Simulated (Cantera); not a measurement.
Input (Python, Cantera) and output of one run.

```python
import numpy as np
import cantera as ct

gas_names = """
    O2 N2
""".split()
cond_names = """
    Ti(b) TiN(s) TiO(b) TiO2(ru) Ti2O3(b) Ti3O5(b) Ti4O7(s)
""".split()


# ... load() reads the species with a 1 bar reference pressure and builds the phases ...
species = {s.name: s for s in load("nasa_gas.yaml", gas_names) + load("nasa_condensed.yaml", cond_names)}
T = 1775
g = {n: (s.thermo.h(T) - T * s.thermo.s(T)) / (ct.gas_constant * T * np.log(10)) for n, s in species.items()}
valid = cond_names  # the entries whose range holds T


def stable(la, lb):
    # potentials (over RT ln 10) of the two non-metals from log10 p(O2) and log10 p(N2) in bar
    mu = {}
    mu["O"] = (g["O2"] + la) / 2
    mu["N"] = (g["N2"] + lb) / 2
    cost = {}
    for n in valid:
        c = species[n].composition
        cost[n] = (g[n] - sum(c.get(e, 0) * m for e, m in mu.items())) / c["Ti"]
    return min(cost, key=cost.get)


results = []
for lb in [0, -1.2, -2.5, -3.8, -5, -6.2, -7.5, -8.8, -10]:
    row = [stable(la, lb) for la in [-23, -22, -20.9, -19.9, -18.8, -17.8, -16.7, -15.7, -14.6, -13.6, -12.5, -11.5, -10.5, -9.4, -8.4, -7.3, -6.3, -5.2, -4.2, -3.1, -2.1, -1, 0]]
    results.append(row)
    print(f"{lb:6.1f}  " + " ".join(f"{valid.index(n):x}" for n in row))
print("key: " + ", ".join(f"{i:x} {n}" for i, n in enumerate(valid)))
```

It prints:

```
   0.0  1 1 1 1 1 1 1 1 1 5 5 6 3 3 3 3 3 3 3 3 3 3 3
  -1.2  1 1 1 1 1 1 1 1 1 5 5 6 3 3 3 3 3 3 3 3 3 3 3
  -2.5  1 1 1 1 1 1 1 1 4 5 5 6 3 3 3 3 3 3 3 3 3 3 3
  -3.8  1 1 1 1 1 1 1 4 4 5 5 6 3 3 3 3 3 3 3 3 3 3 3
  -5.0  1 1 1 1 1 1 4 4 4 5 5 6 3 3 3 3 3 3 3 3 3 3 3
  -6.2  1 1 1 1 1 2 4 4 4 5 5 6 3 3 3 3 3 3 3 3 3 3 3
  -7.5  1 1 1 1 2 2 4 4 4 5 5 6 3 3 3 3 3 3 3 3 3 3 3
  -8.8  1 1 2 2 2 2 4 4 4 5 5 6 3 3 3 3 3 3 3 3 3 3 3
 -10.0  1 2 2 2 2 2 4 4 4 5 5 6 3 3 3 3 3 3 3 3 3 3 3
key: 0 Ti(b), 1 TiN(s), 2 TiO(b), 3 TiO2(ru), 4 Ti2O3(b), 5 Ti3O5(b), 6 Ti4O7(s)
```

Standard-state values (1 bar) from the NASA 1993 polynomials, evaluated with Cantera. TiN, TiO: taken at fixed stoichiometry. Not in the tables: Magnéli phases beyond Ti4O7, Ti2N.
